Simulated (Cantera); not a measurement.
Charge: 1 mol SiHCl₃, a varied amount of C₂H₄, 470 mol H₂, 0.18 mol C₃H₈, at 0.00133 bar.

Cantera equilibrium calculation (NASA polynomials, part measured and part estimated; ideal gas, pure solids and liquids). Candidate condensed phases: C, C₆H₆, C₇H₈, C₈H₁₈, Si, SiC; 109 gas species. Mutual solubility and eutectic melting of coexisting phases are not modelled. The tables' values for SiCl₃ are old estimates. The numbers say what is thermodynamically allowed, not how fast it happens.

Stable condensed phases, one row left out:

```
T in °C \ n(C₂H₄) in mol
         0.017 0.029 0.049 0.082  0.14  0.23  0.39  0.66
   2275      A     A     A     A     A     A     A     A
   2175      A     A     A     A     A     A     A     A
   2075      A     A     A     A     A     A     A     A
   1975      A     A     A     A     A     A     A     A
   1875      A     A     A     A     A     A     A     B
   1775      A     A     A     A     A     A     B     B
   1675      C     C     C     C     C     C     D     D
   1575      C     C     C     C     C     C     D     D
   1475      C     C     C     C     C     C     D     D
   1275      E     E     E     E     E     C     D     D
   1175      E     E     E     E     E     C     D     D
```

A: gas only; B: C; C: SiC; D: C + SiC; E: Si + SiC.

Problem. Give the row for 1375 °C.

Solution. 0.017: Si + SiC; 0.029: Si + SiC; 0.049: Si + SiC; 0.082: Si + SiC; 0.14: Si + SiC; 0.23: SiC; 0.39: C + SiC; 0.66: C + SiC.
